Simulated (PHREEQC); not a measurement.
Make-up at 25 °C: 0.053 mol/kgw H3PO4, 0.15 mol/kgw Na2CO3 and 0.13 mol/kgw KCl. Closed to the air; pH follows from the charge balance.

The numbers come from PHREEQC with the ion-association model, wateq4f.dat.

```
quantity                     before    after
---------------------------  ------  -------
pH                             9.17     9.49
ionic strength (mol/kgw)      0.458   0.0988
Na+ (mol/kgw)                 0.264   0.0567
HCO3- (mol/kgw)              0.0993   0.0208
NaCO3- (mol/kgw)             0.0239  0.00253
CO3-2 (mol/kgw)              0.0202  0.00622
SI of Nahcolite (NaHCO3)      -1.34    -2.59
SI of Natron (Na2CO3:10H2O)   -2.52    -4.02
```

Problem. Name the change that produced these shifts.
A. H3PO4 replaced by K3PO4 at the same molality
B. Na2CO3 from 0.15 to 0.135 mol/kgw
C. H3PO4 left out
D. diluted 5-fold with water
E. H3PO4 from 0.053 to 0.0053 mol/kgw

Solution. D, diluted 5-fold with water

No solid was allowed to form. H3PO4, which wateq4f.dat lacks, is added to it with the constant of phreeqc.dat.
